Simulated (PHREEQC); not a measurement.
A solution holds 0.047 mol/kgw Al2(SO4)3, 0.0026 mol/kgw (NH4)2CO3 and 0.01 mol/kgw (CH3)4NCl, at 20 °C. Closed to the air; pH follows from the charge balance.

Equilibrium calculation in PHREEQC: ion-association model, phreeqc.dat.

Give the saturation index SI = log(IAP/K) of Al(OH)3(a) (Al(OH)3), Gibbsite (Al(OH)3), before anything precipitates. Which could form?

Al(OH)3(a) +1.20; Gibbsite +3.94. Supersaturated: Al(OH)3(a), Gibbsite. (pH 5.08.)

(CH3)4N+ isn't in the database: it is added as a free cation with an ion size of 4 Å.
